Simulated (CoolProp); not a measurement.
Properties of CF3OCH3 (HFE-143m) along the isobar 0.101 MPa (Tc = 104.8 °C, pc = 3.645 MPa, ω = 0.289).

Values from CoolProp's reference Helmholtz-energy equation of state, Akasaka 2012.

```tsv
T (°C)	phase	Z	Joule-Thomson coefficient (K/MPa)	isothermal compressibility (1/MPa)	expansivity (1/kK)	fugacity coefficient
47.05	gas	0.9811	18.87	10.09	3.344	0.9814
52.35	gas	0.9822	17.83	10.08	3.276	0.9825
57.65	gas	0.9833	16.87	10.07	3.211	0.9835
62.95	gas	0.9842	15.99	10.06	3.149	0.9844
68.25	gas	0.9851	15.17	10.05	3.090	0.9853
73.55	gas	0.9859	14.42	10.04	3.034	0.9861
78.85	gas	0.9866	13.72	10.04	2.980	0.9868
84.25	gas	0.9874	13.06	10.03	2.927	0.9875
89.55	gas	0.9880	12.46	10.02	2.878	0.9881
94.85	gas	0.9886	11.90	10.02	2.830	0.9887
100.15	gas	0.9892	11.38	10.01	2.784	0.9893
105.45	gas	0.9897	10.89	10.00	2.740	0.9898
110.75	gas	0.9902	10.43	9.999	2.698	0.9903
116.05	gas	0.9907	10.00	9.994	2.657	0.9908
121.35	gas	0.9912	9.603	9.990	2.617	0.9912
126.75	gas	0.9916	9.219	9.985	2.578	0.9916
```
